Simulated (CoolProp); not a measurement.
A single-stage vapour-compression cycle with the fluid: evaporating at 198.15 K (dew point), condensing at 228.15 K (bubble point), superheat 8 K, subcooling 2 K, compressor efficiency 0.8, no pressure losses. The same conditions are run with several fluids, on thermodynamics alone (safety and materials aside).

Computed with CoolProp (reference Helmholtz-energy equation of state of each fluid (chlorine: Thol 2021; CH2F2 (R32): Tillner-Roth 1997; CHF3 (R23): Penoncello 2003; propane: Lemmon 2009; nitrous oxide: Lemmon 2006; R125: Lemmon 2005)).

Problem. Rank chlorine, CH2F2 (R32), CHF3 (R23), propane, nitrous oxide, R125 by cooling COP, highest first.

Solution. propane (4.75), R125 (4.72), CHF3 (R23) (4.51), CH2F2 (R32) (4.48), nitrous oxide (4.44), chlorine (4.40)

```
fluid          pressure ratio  discharge temperature (K)  refrigerating effect (kJ/kg)  volumetric capacity (kJ/m³)
-------------  --------------  -------------------------  ----------------------------  ---------------------------
chlorine                 5.61                      344.9                           286                          129
CH2F2 (R32)              5.37                      312.6                           368                          297
CHF3 (R23)               3.91                      279.0                           203                         1300
propane                  4.95                      268.5                           407                          190
nitrous oxide            3.68                      296.0                           316                         1800
R125                     5.40                      256.0                           152                          235
```
